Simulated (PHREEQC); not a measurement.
**Leach liquor**

A solution holds 3.1 mmol/kgw HCl, 16 mmol/kgw Li2SO4 and 4.6 mmol/kgw Fe2(SO4)3, at 60 °C and 100 atm. Closed to the air; pH follows from the charge balance.

The numbers come from PHREEQC with the ion-association model, phreeqc.dat.

Q: Give the saturation index SI = log(IAP/K) of Hematite (Fe2O3), Goethite (FeOOH), before anything precipitates. Which could form?

A: Hematite +13.65; Goethite +5.75. Supersaturated: Hematite, Goethite. (pH 2.73.)

Under pressure, the constants of complexes without a molar volume in the database are unreliable. At this temperature some constants are extrapolated from 25 °C, and those without enthalpy data are left unchanged.
